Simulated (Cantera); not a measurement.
**CCl4 (fluorocarbon and chlorocarbon gases)**

Feed: 1 mol CCl4, at 1.00 bar.

These are equilibrium values from Cantera (NASA tables, ideal gas, pure condensed phases), not measurements of a reactor. Candidate condensed phases: C; 21 gas species. Ions and electrons are included (thermal ionisation). The tables' values for CCl are old estimates; treat these amounts as uncertain. Rates play no part.

From 3000 K to 3500 K the condensed part is C(graphite). From 4000 K to 5000 K nothing is condensed. The main C-bearing gas is C2Cl2 at 3000 K and C at 5000 K.

```json
[
 {"T (K)": "3000", "x Cl": "0.988", "x C": "5.07e-5", "x C3": "0.000312", "x C2": "3.17e-5", "x Cl2": "0.0107", "x C5": "5.71e-6", "n C(graphite)": "0.991"},
 {"T (K)": "3500", "x Cl": "0.959", "x C": "0.00297", "x C3": "0.0292", "x C2": "0.00327", "x Cl2": "0.00231", "x C5": "0.00195", "n C(graphite)": "0.546"},
 {"T (K)": "4000", "x Cl": "0.903", "x C": "0.0247", "x C3": "0.0527", "x C2": "0.0163", "x Cl2": "0.000678", "x C5": "0.00146", "n C(graphite)": "0"},
 {"T (K)": "4500", "x Cl": "0.861", "x C": "0.0863", "x C3": "0.0252", "x C2": "0.0256", "x Cl2": "0.000263", "x C5": "0.000159", "n C(graphite)": "0"},
 {"T (K)": "5000", "x Cl": "0.820", "x C": "0.158", "x C3": "0.00429", "x C2": "0.0167", "x Cl2": "0.000121", "x C5": "3.77e-6", "n C(graphite)": "0"}
]
```
x: gas mole fraction; n: condensed amount in mol.
